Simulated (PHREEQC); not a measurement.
Synthetic water in mg/L, 40 °C, pH 3.7, pe 10.9: Na 447; K 54; Ca 626; Mg 55.3; Cl 270; S(6) as SO4 2270; Al 1.18; Pb 42.1; Ba 2.75; Cu(2) 1.67; Cd 19.9.

Valence states are taken as typed.

Model: ion-association model, phreeqc.dat, run in PHREEQC.

No solid was allowed to form.

### Question
Estimate the ionic strength, density, specific conductance.

### Answer
ionic strength 0.0694 mol/kgw; density 0.996 g/cm³; specific conductance 5860 µS/cm.

### Question
In which forms is Ca present?

### Answer
Ca+2 65 %, CaSO4 35 % of the Ca.

The solution is supersaturated, for example in Barite, Anglesite, so a real one may precipitate; this is no full list. Complexes and solids missing from the database can't appear. Away from 25 °C the constants follow the database's enthalpies or fits; those with neither stay at their 25 °C values.
